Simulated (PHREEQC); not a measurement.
Na2HPO4 is added in steps, without added water, to 1 kg of water holding 6.6 mmol/kgw NaHCO3, 24 mmol/kgw NaOH and 130 mmol/kgw KCl, at 25 °C. O2 is buffered at 0.21 atm. No CO2 enters from the air. The run lets Halite, Sylvite precipitate or redissolve, and no other solid.

Base run: PHREEQC, ion-association model, phreeqc.dat. Each further column changes one thing. The table gives pH.

```csv
Na2HPO4 added (mol),base,NaOH left out,0.039 mol/kgw Na2CO3 added,KCl from 0.13 to 0.065 mol/kgw,no solid may form
0,12.10,8.09,12.08,12.12,12.10
0.0065,11.96,?,11.94,11.99,11.96
0.013,11.81,?,11.79,11.85,11.81
0.0195,11.66,?,11.64,11.70,11.66
0.026,11.52,8.60,11.50,11.57,11.52
0.0325,11.40,8.62,11.38,11.44,11.40
0.039,11.29,8.64,11.28,11.34,11.29
0.0455,11.20,8.66,11.19,11.24,11.20
0.052,11.12,8.67,11.11,11.16,11.12
0.0585,11.05,8.68,11.05,11.09,11.05
0.065,10.98,8.68,10.99,11.02,10.98
```

Question: Complete the blanks.

Answer: 
- 0.0065, NaOH left out: 8.41
- 0.013, NaOH left out: 8.51
- 0.0195, NaOH left out: 8.56
